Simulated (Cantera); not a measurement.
Silicon oxide and oxynitride deposition: SiF4 + H2O + H2

Charge: 1 mol SiF4, a varied amount of H2O, 12 mol H2, equilibrated at 0.00410 bar.

Cantera equilibrium calculation (NASA polynomials, part measured and part estimated; ideal gas, pure solids and liquids). Candidate condensed phases: H2O, Si, SiO2; 38 gas species. The tables' values for SiF2, SiF3 are old estimates. The tables hold silica as quartz up to 1696 K and as liquid above; real silica turns to tridymite and cristobalite and melts near 1996 K. Equilibrium is a limit: real reactors are often held back by kinetics, nucleation or transport.

**Question.** Map the stable condensed phases over T = 525, 625, 725, 825, 925, 1025, 1125, 1225, 1325, 1425, 1525 °C and n(H2O) in mol = 0.14, 0.28, 0.57, 1.2, 2.3, 4.7, 9.4.

**Answer.** 
```
T in °C \ n(H2O) in mol
         0.14 0.28 0.57  1.2  2.3  4.7  9.4
   1525     A    A    A    B    B    B    B
   1425     A    A    B    B    B    B    B
   1325     A    B    B    B    B    B    B
   1225     B    B    B    B    B    B    B
   1125     B    B    B    B    B    B    B
   1025     B    B    B    B    B    B    B
    925     B    B    B    B    B    B    B
    825     B    B    B    B    B    B    B
    725     B    B    B    B    B    B    B
    625     B    B    B    B    B    B    B
    525     B    B    B    B    B    B    B
```
A: gas only; B: SiO2.
